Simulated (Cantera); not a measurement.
A closed system holds: 1 mol acetone, 2.8 mol H2, 0.51 mol N2, equilibrated at 802 °C and 9600000 Pa.

Cantera equilibrium calculation (NASA polynomials, part measured and part estimated; ideal gas, pure solids and liquids). Candidate condensed phases: C, C6H6, C7H8, C8H18, H2O; 136 gas species. The feed counts by its element totals alone. The ideal-gas law is rough above about 30 bar. Equilibrium is a limit: real reactors are often held back by kinetics, nucleation or transport.

Base state: CH4 0.395, H2 0.302, H2O 0.138, N2 0.107, CO 0.0376, CO2 0.0185, NH3 0.00191, C2H6 0.000168 (mole fractions); condensed: C(graphite).

Task: What changes in the equilibrium state with this change: temperature from 802 °C to 527 °C?

Result: 
```
species             before    after
----------------  --------  -------
CH4                  0.395    0.577
H2O                  0.138    0.209
N2                   0.107    0.125
H2                   0.302   0.0669
CO                  0.0376  0.00139
CO2                 0.0185   0.0184
C2H6              0.000168  9.97e-5
NH3                0.00191  0.00176
C(graphite), mol     0.877    0.583
```
